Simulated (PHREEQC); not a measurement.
PHREEQC input (ion-association model, wateq4f.dat):

```
SOLUTION_SPECIES
  PO4-3 + 3H+ = H3PO4  # constants of phreeqc.dat
    -log_k 21.721
    -delta_h -10.1 kJ
SOLUTION 1
  temp 75
  units mmol/kgw
  pH 7 charge
  P 24.69
  K 1.38
  As(5) 12
END
```

Output (species under 1e-10 mol/kgw left out):

```
Initial solution 1.

-----------------------------Solution composition------------------------------

	Elements           Molality       Moles

	As(5)             1.200e-02   1.200e-02
	K                 1.380e-03   1.380e-03
	P                 2.469e-02   2.469e-02

----------------------------Description of solution----------------------------

                                       pH  =   2.034      Charge balance
                                       pe  =   4.000
                        Activity of water  =   0.999
                 Ionic strength (mol/kgw)  =   1.167e-02
                       Mass of water (kg)  =   1.000e+00
                 Total alkalinity (eq/kg)  =  -3.531e-02
                       Temperature (°C)  =  75.00
                  Electrical balance (eq)  =  -3.587e-11
 Percent error, 100*(Cat-|An|)/(Cat+|An|)  =  -0.00
                               Iterations  =  11
                                  Total H  = 1.111211e+02
                                  Total O  = 5.565298e+01

----------------------------Distribution of species----------------------------

                                               Log       Log       Log    mole V
   Species          Molality    Activity  Molality  Activity     Gamma  cm³/mol

   H+              1.029e-02   9.255e-03    -1.988    -2.034    -0.046      0.00
   H2O             5.551e+01   9.992e-01     1.744    -0.000     0.000     18.48
As(5)         1.200e-02
   H3AsO4          8.526e-03   8.549e-03    -2.069    -2.068     0.001     (0)
   H2AsO4-         3.474e-03   3.074e-03    -2.459    -2.512    -0.053     (0)
   HAsO4-2         4.515e-08   2.769e-08    -7.345    -7.558    -0.212     (0)
K             1.380e-03
   K+              1.380e-03   1.219e-03    -2.860    -2.914    -0.054     (0)
   KHPO4-          1.661e-10   1.477e-10    -9.780    -9.831    -0.051     (0)
P             2.469e-02
   H3PO4           1.650e-02   1.654e-02    -1.783    -1.781     0.001     (0)
   H2PO4-          8.193e-03   7.286e-03    -2.087    -2.138    -0.051     (0)
   HPO4-2          9.992e-08   6.213e-08    -7.000    -7.207    -0.206     (0)
   KHPO4-          1.661e-10   1.477e-10    -9.780    -9.831    -0.051     (0)

------------------------------Saturation indices-------------------------------

  Phase               SI** log IAP   log K(348 K,   1 atm)

  As2O5(cr)       -11.57     -4.14    7.43  As2O5
  H2(g)           -12.07    -15.40   -3.34  H2
  H2O(g)           -0.40     -0.00    0.40  H2O
  O2(g)           -44.66    -47.76   -3.10  O2

**For a gas, SI = log10(fugacity). Fugacity = pressure * phi / 1 atm.
  For ideal gases, phi = 1.
```

This is a speciation only: nothing precipitates in the calculation. H3PO4, which wateq4f.dat lacks, is added to it with the constant of phreeqc.dat. Away from 25 °C the constants follow the database's enthalpies or fits; those with neither stay at their 25 °C values. Rows of some solids may be left out of the saturation table. The pe isn't typed and stays at its default of 4, so the indices of metals, sulfur and redox gases mean little. Solids whose constants lack an enthalpy keep their 25 °C log K in the table.
